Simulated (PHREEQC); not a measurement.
Make-up at 60 °C: 0.026 mol/kgw CuSO4, 0.011 mol/kgw H2SO4 and 0.032 mol/kgw Na2SO4. Closed to the air; pH follows from the charge balance.

The numbers come from PHREEQC with the ion-association model, wateq4f.dat.

Q: Give the saturation index SI = log(IAP/K) of Tenorite (CuO), Mirabilite (Na2SO4:10H2O), Cu(OH)2 (Cu(OH)2), Chalcanthite (CuSO4:5H2O), before anything precipitates. Which could form?

A: Tenorite -4.13; Mirabilite -5.01; Cu(OH)2 -5.15; Chalcanthite -1.77. All of them are undersaturated. (pH 2.33.)

Away from 25 °C the constants follow the database's enthalpies or fits; those with neither stay at their 25 °C values.
